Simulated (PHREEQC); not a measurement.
PHREEQC input (ion-association model, wateq4f.dat):

```
SOLUTION 1
  temp 81
  units mol/kgw
  pH 7 charge
  Cl 0.0288
  Fe(3) 0.0096
  As(5) 0.0003
  C(4) 4.8e-05
  Na 4.8e-05
END
```

Output:

```
Initial solution 1.

-----------------------------Solution composition------------------------------

	Elements           Molality       Moles

	As(5)             3.000e-04   3.000e-04
	C(4)              4.800e-05   4.800e-05
	Cl                2.880e-02   2.880e-02
	Fe(3)             9.600e-03   9.600e-03
	Na                4.800e-05   4.800e-05

----------------------------Description of solution----------------------------

                                       pH  =   2.140      Charge balance
                                       pe  =   4.000
                        Activity of water  =   0.999
                 Ionic strength (mol/kgw)  =   4.062e-02
                       Mass of water (kg)  =   1.000e+00
                 Total alkalinity (eq/kg)  =  -1.945e-02
                       Total CO2 (mol/kg)  =   4.800e-05
                       Temperature (°C)  =  81.00
                  Electrical balance (eq)  =   5.293e-13
 Percent error, 100*(Cat-|An|)/(Cat+|An|)  =   0.00
                               Iterations  =  21
                                  Total H  = 1.110303e+02
                                  Total O  = 5.551600e+01

----------------------------Distribution of species----------------------------

                                               Log       Log       Log    mole V
   Species          Molality    Activity  Molality  Activity     Gamma  cm³/mol

   H+              8.547e-03   7.250e-03    -2.068    -2.140    -0.071      0.00
   OH-             4.359e-11   3.518e-11   -10.361   -10.454    -0.093     (0)
   H2O             5.551e+01   9.992e-01     1.744    -0.000     0.000     18.55
As(5)         3.000e-04
   H3AsO4          1.941e-04   1.959e-04    -3.712    -3.708     0.004     (0)
   H2AsO4-         1.059e-04   8.629e-05    -3.975    -4.064    -0.089     (0)
   HAsO4-2         2.296e-09   1.011e-09    -8.639    -8.995    -0.356     (0)
   AsO4-3          6.312e-18   9.970e-19   -17.200   -18.001    -0.802     (0)
C(4)          4.800e-05
   CO2             4.800e-05   4.845e-05    -4.319    -4.315     0.004     (0)
   HCO3-           3.691e-09   3.040e-09    -8.433    -8.517    -0.084     (0)
   NaHCO3          6.643e-14   6.706e-14   -13.178   -13.174     0.004     (0)
   CO3-2           6.820e-17   3.137e-17   -16.166   -16.504    -0.337     (0)
   NaCO3-          3.000e-19   2.471e-19   -18.523   -18.607    -0.084     (0)
Cl            2.880e-02
   Cl-             2.761e-02   2.231e-02    -1.559    -1.651    -0.093     (0)
   FeCl+2          1.162e-03   5.260e-04    -2.935    -3.279    -0.344     (0)
   FeCl2+          1.444e-05   1.176e-05    -4.841    -4.930    -0.089     (0)
   FeCl3           2.599e-08   2.624e-08    -7.585    -7.581     0.004     (0)
Fe(3)         9.600e-03
   FeOH+2          5.525e-03   2.501e-03    -2.258    -2.602    -0.344     (0)
   FeCl+2          1.162e-03   5.260e-04    -2.935    -3.279    -0.344     (0)
   Fe(OH)2+        8.287e-04   6.824e-04    -3.082    -3.166    -0.084     (0)
   Fe+3            7.707e-04   1.752e-04    -3.113    -3.757    -0.643     (0)
   Fe2(OH)2+4      6.384e-04   2.400e-05    -3.195    -4.620    -1.425     (0)
   FeCl2+          1.444e-05   1.176e-05    -4.841    -4.930    -0.089     (0)
   Fe3(OH)4+5      7.438e-06   4.416e-08    -5.129    -7.355    -2.226     (0)
   Fe(OH)3         9.371e-08   9.459e-08    -7.028    -7.024     0.004     (0)
   FeCl3           2.599e-08   2.624e-08    -7.585    -7.581     0.004     (0)
   Fe(OH)4-        9.603e-14   7.909e-14   -13.018   -13.102    -0.084     (0)
H(0)          4.610e-16
   H2              2.305e-16   2.327e-16   -15.637   -15.633     0.004     (0)
Na            4.800e-05
   Na+             4.800e-05   3.923e-05    -4.319    -4.406    -0.088     (0)
   NaHCO3          6.643e-14   6.706e-14   -13.178   -13.174     0.004     (0)
   NaCO3-          3.000e-19   2.471e-19   -18.523   -18.607    -0.084     (0)
O(0)          0.000e+00
   O2              0.000e+00   0.000e+00   -45.903   -45.899     0.004     (0)

------------------------------Saturation indices-------------------------------

  Phase               SI** log IAP   log K(354 K,   1 atm)

  As2O5(cr)       -14.77     -7.41    7.35  As2O5
  CO2(g)           -2.41     -4.31   -1.90  CO2
  Fe(OH)2.7Cl.3     4.56      1.52   -3.04  Fe(OH)2.7Cl0.3
  Fe(OH)3(a)       -2.23      2.66    4.89  Fe(OH)3
  Goethite          5.34      2.66   -2.68  FeOOH
  H2(g)           -12.28    -15.63   -3.35  H2
  H2O(g)           -0.29     -0.00    0.29  H2O
  Halite           -7.75     -6.06    1.69  NaCl
  Hematite         12.91      5.32   -7.58  Fe2O3
  Maghemite        -1.06      5.32    6.39  Fe2O3
  Nahcolite       -12.81    -12.92   -0.12  NaHCO3
  Natron          -25.83    -25.32    0.51  Na2CO3:10H2O
  O2(g)           -42.79    -45.90   -3.11  O2
  Scorodite        -1.51    -21.76  -20.25  FeAsO4:2H2O
  Thermonatrite   -25.12    -25.32   -0.20  Na2CO3:H2O
  Trona           -35.36    -38.24   -2.88  NaHCO3:Na2CO3:2H2O

**For a gas, SI = log10(fugacity). Fugacity = pressure * phi / 1 atm.
  For ideal gases, phi = 1.
```

No solid was allowed to form. The solution is supersaturated, for example in Hematite (slow to form), Goethite (slow to form), so a real one may precipitate; this is no full list. Complexes and solids missing from the database can't appear. The database's scorodite may be far more soluble than the real mineral, and it has no iron arsenate complexes; the constant wasn't checked at its source. Away from 25 °C the constants follow the database's enthalpies or fits; those with neither stay at their 25 °C values. Rows of some solids may be left out of the saturation table. The pe isn't typed and stays at its default of 4, so the indices of metals, sulfur and redox gases mean little. Solids whose constants lack an enthalpy keep their 25 °C log K in the table.
